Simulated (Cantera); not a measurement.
# Thermodynamics of silicon etching in halogen gases, feed Si + HBr

Feed: 1 mol Si, 6.9 mol HBr, at 1127 °C.

These are equilibrium values from Cantera (NASA tables, ideal gas, pure condensed phases), not measurements of a reactor. Candidate condensed phases: Br2, Si; 19 gas species. The tables' values for SiBr3, SiBr are old estimates; treat these amounts as uncertain. The numbers say what is thermodynamically allowed, not how fast it happens.

| P (Pa) | x HBr | x H2 | x Br | x SiBr4 | x SiBr2 | x SiBr3 | x SiHBr3 |
|---|---|---|---|---|---|---|---|
| 1 | 0.430 | 0.233 | 0.206 | 2.69e-5 | 0.129 | 0.000357 | 6.38e-7 |
| 10 | 0.576 | 0.188 | 0.0974 | 0.000627 | 0.136 | 0.00177 | 8.97e-6 |
| 100 | 0.647 | 0.173 | 0.0360 | 0.00819 | 0.129 | 0.00624 | 9.60e-5 |
| 1000 | 0.629 | 0.209 | 0.0101 | 0.0460 | 0.0927 | 0.0125 | 0.000669 |
| 10000 | 0.557 | 0.279 | 0.00244 | 0.110 | 0.0376 | 0.0123 | 0.00240 |
| 100000 | 0.510 | 0.321 | 0.000660 | 0.150 | 0.00707 | 0.00624 | 0.00414 |
x: gas mole fraction; nothing condenses.

From 1.00 Pa to 100000 Pa nothing is condensed. The main Si-bearing gas is SiBr2 at 1.00 Pa and SiBr4 at 100000 Pa.
